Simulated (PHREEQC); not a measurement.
Part of a PHREEQC output (ion-association model, phreeqc.dat) (species under 1e-09 mol/kgw left out):

```
Initial solution 1.

-----------------------------Solution composition------------------------------

	Elements           Molality       Moles

	C(4)              2.000e-03   2.000e-03
	Na                2.640e-01   2.640e-01
	S(6)              2.600e-01   2.600e-01

----------------------------Description of solution----------------------------

                                       pH  =   1.142      Charge balance
                                       pe  =   4.000
    Specific Conductance (µS/cm,  25°C)  = 45486
                        Density (g/cm³)  =   1.01998
                               Volume (L)  =   1.01119
                        Activity of water  =   0.990
                 Ionic strength (mol/kgw)  =   4.128e-01
                       Mass of water (kg)  =   1.000e+00
                 Total alkalinity (eq/kg)  =  -2.560e-01
                       Total CO2 (mol/kg)  =   2.000e-03
                       Temperature (°C)  =  25.00
                  Electrical balance (eq)  =  -5.551e-17
 Percent error, 100*(Cat-|An|)/(Cat+|An|)  =  -0.00
                               Iterations  =  10
                                  Total H  = 1.112684e+02
                                  Total O  = 5.655022e+01

----------------------------Distribution of species----------------------------

                                               Log       Log       Log    mole V
   Species          Molality    Activity  Molality  Activity     Gamma  cm³/mol

   H+              9.352e-02   7.210e-02    -1.029    -1.142    -0.113      0.00
   H2O             5.551e+01   9.898e-01     1.744    -0.004     0.000     18.07
C(4)          2.000e-03
   CO2             2.000e-03   2.199e-03    -2.699    -2.658     0.041     34.43
   (CO2)2          8.073e-08   8.878e-08    -7.093    -7.052     0.041     68.87
   HCO3-           1.911e-08   1.343e-08    -7.719    -7.872    -0.153     26.21
   NaHCO3          1.202e-09   1.322e-09    -8.920    -8.879     0.041      1.80
Na            2.640e-01
   Na+             2.429e-01   1.750e-01    -0.615    -0.757    -0.142     -0.70
   NaSO4-          2.114e-02   1.486e-02    -1.675    -1.828    -0.153     19.45
   NaHCO3          1.202e-09   1.322e-09    -8.920    -8.879     0.041      1.80
S(6)          2.600e-01
   HSO4-           1.625e-01   1.187e-01    -0.789    -0.926    -0.136     40.82
   SO4-2           7.639e-02   1.693e-02    -1.117    -1.771    -0.654     16.82
   NaSO4-          2.114e-02   1.486e-02    -1.675    -1.828    -0.153     19.45

------------------------------Saturation indices-------------------------------

  Phase               SI** log IAP   log K(298 K,   1 atm)

  CO2(g)           -1.19     -2.66   -1.47  CO2
  H2(g)           -10.33    -13.43   -3.10  H2
  H2O(g)           -1.51     -0.00    1.50  H2O
  O2(g)           -62.63    -65.52   -2.89  O2

**For a gas, SI = log10(fugacity). Fugacity = pressure * phi / 1 atm.
  For ideal gases, phi = 1.
```

Q: What share of the S does its main species hold, and what mean charge does dissolved S carry?

A: HSO4- holds 62 % of the S; over all its species the charge per S is -1.29.

This is a speciation only: nothing precipitates in the calculation. Rows of some solids may be left out of the saturation table. The pe isn't typed and stays at its default of 4, so the indices of metals, sulfur and redox gases mean little.
